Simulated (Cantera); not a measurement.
Cantera run:

```python
import numpy as np
import cantera as ct

gas_names = """
    AL ALH ALO ALOH ALO2 ALO2H AL2 AL2O AL2O2 H HALO HO2 H2 H2O H2O2 Mg MgH MgO MgOH MgO2H2 Mg2 O OH O2
    O3
""".split()
cond_names = """
    AL(cr) AL(L) AL2O3(a) AL2O3(L) H2O(s) H2O(L) Mg(cr) Mg(L) MgAL2O4(s) MgAL2O4(L) MgO(s) MgO(L)
    MgO2H2(s)
""".split()


# ... load() reads the species with a 1 bar reference pressure and builds the phases ...
atoms = {
    'Al2O3': {'AL': 2, 'O': 3},
    'MgO': {'Mg': 1, 'O': 1},
    'H2O': {'H': 2, 'O': 1},
}
top_T = {}  # K; cautious upper limits of use, not melting points


# ... equilibrate(T, P, feed) seeds the gas with the atoms and calls Mixture.equilibrate('TP', solver="vcs", rtol=1e-11, max_steps=5000) ...
results = []
feed = {'Al2O3': 1, 'MgO': 1.7, 'H2O': 6.1}  # mol
T = 1923.15  # K
P = 2200  # Pa
mix = equilibrate(T, P, feed)
results.append((T, P, feed, dict(zip(mix.species_names, mix.species_moles))))
print(gas.report(threshold=0.0001))
for i in range(1, mix.n_phases):
    print(f"{mix.phase(i).name:16s} {mix.phase_moles(i):12.5e} mol")
```

Result:

```
       temperature   1923.2 K
          pressure   2200 Pa
           density   0.0024574 kg/m^3
  mean mol. weight   17.861 kg/kmol
   phase of matter   gas

                          1 kg             1 kmol
                     ---------------   ---------------
          enthalpy       -9.3364e+06       -1.6675e+08  J
   internal energy       -1.0232e+07       -1.8274e+08  J
           entropy             16498        2.9466e+05  J/K
    Gibbs function       -4.1064e+07       -7.3343e+08  J
 heat capacity c_p              2838             50689  J/K
 heat capacity c_v            2372.5             42375  J/K

                      mass frac. Y      mole frac. X     chem. pot. / RT
                     ---------------   ---------------   ---------------
                 H        4.1916e-05        0.00074271           -13.734
                H2         0.0015401          0.013645           -27.467
               H2O           0.98348           0.97506           -46.266
                 O        0.00016629        0.00018564           -18.798
                OH         0.0043517         0.0045702           -32.532
                O2          0.010346         0.0057748           -37.596
     [  +19 minor]        7.7927e-05        2.6624e-05

AL(L)             0.00000e+00 mol
AL2O3(a)          0.00000e+00 mol
Mg(L)             0.00000e+00 mol
MgAL2O4(s)        1.00000e+00 mol
MgO(s)            6.99839e-01 mol
```

These are equilibrium values from Cantera (NASA tables, ideal gas, pure condensed phases), not measurements of a reactor. Mutual solubility and eutectic melting of coexisting phases are not modelled. Condensed phases not in the tables: alloys, solid solutions and most ternary compounds.
